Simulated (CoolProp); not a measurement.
A single-stage vapour-compression cycle with CHF3 (R23): evaporating at 199.15 K (dew point), condensing at 252.15 K (bubble point), superheat 2 K, subcooling 2 K, compressor efficiency 0.8, no pressure losses. Each further row changes one setting.

Model: reference Helmholtz-energy equation of state, Penoncello 2003, in CoolProp.

```csv
case,cooling COP,pressure ratio,discharge temperature (K),refrigerating effect (kJ/kg),volumetric capacity (kJ/m³)
as stated,[?],8.58,319.0,166,1150
evaporating temperature 204.15 K,2.62,6.64,310.2,[?],1490
condensing temperature 247.15 K,[?],[?],309.2,173,1210
subcooling 7 K,2.35,8.58,319.0,173,1210
superheat 12 K,[?],8.58,332.3,173,1130
compressor efficiency 0.7,[?],8.58,331.3,166,1150
```

Task: Fill in the missing entries.

Result: 
- as stated, cooling COP: 2.26
- evaporating temperature 204.15 K, refrigerating effect (kJ/kg): 167
- condensing temperature 247.15 K, cooling COP: 2.58
- condensing temperature 247.15 K, pressure ratio: 7.30
- superheat 12 K, cooling COP: 2.22
- compressor efficiency 0.7, cooling COP: 1.97
